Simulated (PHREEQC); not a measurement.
Part of a PHREEQC output (ion-association model, wateq4f.dat) (species under 1e-09 mol/kgw left out):

```
Initial solution 1.

-----------------------------Solution composition------------------------------

	Elements           Molality       Moles

	Cs                7.900e-03   7.900e-03
	K                 9.000e-01   9.000e-01
	P                 3.000e-01   3.000e-01

----------------------------Description of solution----------------------------

                                       pH  =  11.444      Charge balance
                                       pe  =   4.000
                        Activity of water  =   0.978
                 Ionic strength (mol/kgw)  =   1.638e+00
                       Mass of water (kg)  =   1.000e+00
                 Total alkalinity (eq/kg)  =   6.079e-01
                       Temperature (°C)  =  70.00
                  Electrical balance (eq)  =  -6.379e-13
 Percent error, 100*(Cat-|An|)/(Cat+|An|)  =  -0.00
                               Iterations  =   9
                                  Total H  = 1.111661e+02
                                  Total O  = 5.678701e+01

----------------------------Distribution of species----------------------------

                                               Log       Log       Log    mole V
   Species          Molality    Activity  Molality  Activity     Gamma  cm³/mol

   OH-             8.079e-02   4.192e-02    -1.093    -1.378    -0.285     (0)
   H2O             5.551e+01   9.783e-01     1.744    -0.010     0.000     18.43
Cs            7.900e-03
   Cs+             7.900e-03   7.222e-03    -2.102    -2.141    -0.039     (0)
K             9.000e-01
   K+              8.882e-01   4.876e-01    -0.051    -0.312    -0.260     (0)
   KHPO4-          1.181e-02   7.203e-03    -1.928    -2.142    -0.215     (0)
P             3.000e-01
   PO4-3           2.271e-01   2.074e-03    -0.644    -2.683    -2.040     (0)
   HPO4-2          6.108e-02   7.576e-03    -1.214    -2.121    -0.906     (0)
   KHPO4-          1.181e-02   7.203e-03    -1.928    -2.142    -0.215     (0)
   H2PO4-          5.783e-07   3.526e-07    -6.238    -6.453    -0.215     (0)

------------------------------Saturation indices-------------------------------

  Phase               SI** log IAP   log K(343 K,   1 atm)

  H2(g)           -30.89    -34.21   -3.32  H2
  H2O(g)           -0.51     -0.01    0.50  H2O
  O2(g)            -8.28    -11.37   -3.09  O2

**For a gas, SI = log10(fugacity). Fugacity = pressure * phi / 1 atm.
  For ideal gases, phi = 1.
```

Task: What share of the K does its main species hold, and what mean charge does dissolved K carry?

Result: K+ holds 99 % of the K; over all its species the charge per K is 0.97.

This is a speciation only: nothing precipitates in the calculation. The ionic strength is past about 0.7 mol/kgw, beyond the range of this activity model, so the values are rough. Species that the database lacks are ignored. H3PO4, which wateq4f.dat lacks, is added to it with the constant of phreeqc.dat. Constants without temperature data keep their 25 °C values here. Rows of some solids may be left out of the saturation table. The pe isn't typed and stays at its default of 4, so the indices of metals, sulfur and redox gases mean little. Solids whose constants lack an enthalpy keep their 25 °C log K in the table.
